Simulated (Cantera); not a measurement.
What does this Cantera script print?

```python
import numpy as np
import cantera as ct

gas = ct.Solution("gri30.yaml")
gas.TPX = 700, 84000, {'CH4': 1, 'O2': 2.35, 'N2': 8.85}
inlet = ct.Reservoir(gas, clone=True)
gas.equilibrate("HP")  # start burning
reactor = ct.IdealGasConstPressureReactor(gas, energy="on", clone=False)
exhaust = ct.Reservoir(gas, clone=True)
tau = [0.17, 0.053, 0.016, 0.0051, 0.0016, 0.00049, 0.00015, 4.7e-05, 1.5e-05][0]
for a, b in ((inlet, reactor), (reactor, exhaust)):
    ct.MassFlowController(a, b, mdot=lambda t: reactor.mass / tau)
net = ct.ReactorNet([reactor])
show = ['CH4', 'O2', 'C2H2', 'CO2', 'CH2O', 'H2O2']

rows = []
print(f"{'tau/s':>10s}{'T/K':>9s}" + "".join(f"{s:>11s}" for s in show))
for tau in [0.17, 0.053, 0.016, 0.0051, 0.0016, 0.00049, 0.00015, 4.7e-05, 1.5e-05]:
    net.initial_time = 0.0
    net.advance(30 * tau)
    before = gas.X
    net.advance(40 * tau)
    drift = np.max(np.abs(gas.X - before) / (gas.X + 1e-9))
    rows.append([gas.T, *gas[show].X, drift])
    print(f"{tau:10.3e}{gas.T:9.1f}" + "".join(f"{x:11.3e}" for x in gas[show].X))
```

Result:

```
     tau/s      T/K        CH4         O2       C2H2        CO2       CH2O       H2O2
 1.700e-01   2302.8  1.186e-06  2.901e-02  1.952e-11  7.525e-02  2.156e-07  1.094e-07
 5.300e-02   2297.8  3.519e-06  3.000e-02  1.507e-10  7.462e-02  6.443e-07  1.099e-07
 1.600e-02   2277.9  9.877e-06  3.137e-02  8.874e-10  7.289e-02  1.804e-06  1.101e-07
 5.100e-03   2231.9  2.385e-05  3.335e-02  3.084e-09  6.940e-02  4.227e-06  1.191e-07
 1.600e-03   2154.7  5.669e-05  3.623e-02  8.810e-09  6.418e-02  9.350e-06  1.524e-07
 4.900e-04   2054.4  1.485e-04  3.996e-02  3.047e-08  5.795e-02  2.196e-05  2.190e-07
 1.500e-04   1944.3  4.620e-04  4.543e-02  1.681e-07  4.991e-02  5.986e-05  3.271e-07
 4.700e-05   1805.4  2.363e-03  6.023e-02  3.159e-06  3.240e-02  2.463e-04  5.282e-07
 1.500e-05    700.0  8.197e-02  1.926e-01 -1.786e-19 -1.518e-16 -1.251e-17 -6.339e-20
```

Model: GRI-Mech 3.0 (53 species, 325 reactions), integrated in Cantera.
